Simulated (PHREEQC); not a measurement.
Predominance of Cu at 40 °C: total Cu 0.001 mol/kgw, in an inert sodium salt; pH is set by adding NaOH or an inert acid, and the ionic strength runs from 0.014 to 0.41 mol/kgw over the map. No CO2 enters from the air. The second axis is log10 of total C(4) in mol/kgw; Cu is present as Cu(2), under 0.21 atm of O2. The run lets Tenorite, Malachite precipitate or redissolve, and no other solid.  Each point names the form that holds most of the Cu.

The numbers come from PHREEQC with the ion-association model, wateq4f.dat.

Question: Which form predominates at each of these points? (1) pH 2.83, log total C(4) -6; (2) pH 6.17, log total C(4) -1; (3) pH 9.5, log total C(4) -2; (4) pH 11.17, log total C(4) -5.5; (5) pH 6.17, log total C(4) -2.5; (6) pH 2, log total C(4) -6.

Answer: (1) Cu+2; (2) Malachite (solid); (3) Tenorite (solid); (4) Tenorite (solid); (5) Malachite (solid); (6) Cu+2.

Phases and species missing from the database can't appear, and slow reactions may keep a real system off this map. Away from 25 °C the constants follow the database's enthalpies or fits; those with neither stay at their 25 °C values.
